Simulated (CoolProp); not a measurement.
A single-stage vapour-compression cycle with the fluid: evaporating at 220.15 K (dew point), condensing at 246.15 K (bubble point), superheat 5 K, subcooling 8 K, compressor efficiency 0.9, no pressure losses. The same conditions are run with several fluids, on thermodynamics alone (safety and materials aside).

Values from CoolProp's reference Helmholtz-energy equation of state of each fluid (R404A: Lemmon 2003; 1-butene: Lemmon 2005; R227EA: Lemmon 2016; vinyl chloride: Thol 2022; R1234yf: Lemmon 2022; R134a: Tillner-Roth 1994). Blends and air are pseudo-pure fits.

| fluid | cooling COP | pressure ratio | discharge temperature (K) | refrigerating effect (kJ/kg) | volumetric capacity (kJ/m³) |
|---|---|---|---|---|---|
| R404A | 6.99 | 3.38 | 263.6 | 186 | 696 |
| 1-butene | 7.29 | 4.02 | 268.0 | … | 127 |
| R227EA | 7.30 | 4.15 | 252.4 | 131 | … |
| vinyl chloride | 7.07 | 3.96 | 292.0 | 364 | 176 |
| R1234yf | 7.29 | 3.57 | 258.2 | … | … |
| R134a | 7.25 | 3.94 | 267.2 | … | 293 |

What belongs in the gaps?


- 1-butene, refrigerating effect (kJ/kg): 403
- R227EA, volumetric capacity (kJ/m³): 181
- R1234yf, refrigerating effect (kJ/kg): 175
- R1234yf, volumetric capacity (kJ/m³): 343
- R134a, refrigerating effect (kJ/kg): 215
